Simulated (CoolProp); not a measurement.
A single-stage vapour-compression cycle with the fluid: evaporating at 236.15 K (dew point), condensing at 298.15 K (bubble point), superheat 0 K, subcooling 8 K, compressor efficiency 0.7, no pressure losses. The same conditions are run with several fluids, on thermodynamics alone (safety and materials aside).

Values from CoolProp's reference Helmholtz-energy equation of state of each fluid (R115: Lemmon 2016; n-perfluorobutane: Gao 2022; R1234ze(E): Thol 2016; R143a: Lemmon and Jacobsen 2000; R507A: Lemmon 2003; fluoroethane (R161): Wu 2012). Blends and air are pseudo-pure fits.

### Question
Rank R115, n-perfluorobutane, R1234ze(E), R143a, R507A, fluoroethane (R161) by cooling COP, highest first.

### Answer
fluoroethane (R161) (2.18), R1234ze(E) (2.12), R143a (2.03), R507A (1.99), R115 (1.90), n-perfluorobutane (1.68)

```csv
fluid,pressure ratio,discharge temperature (K),refrigerating effect (kJ/kg),volumetric capacity (kJ/m³)
R115,8.08,303.5,70.5,650
n-perfluorobutane,14.0,298.2,49.4,116
R1234ze(E),11.6,319.9,135,346
R143a,7.85,328.1,141,1040
R507A,8.10,322.9,118,1000
fluoroethane (R161),8.90,361.0,311,821
```

The compression ends wet for: n-perfluorobutane.
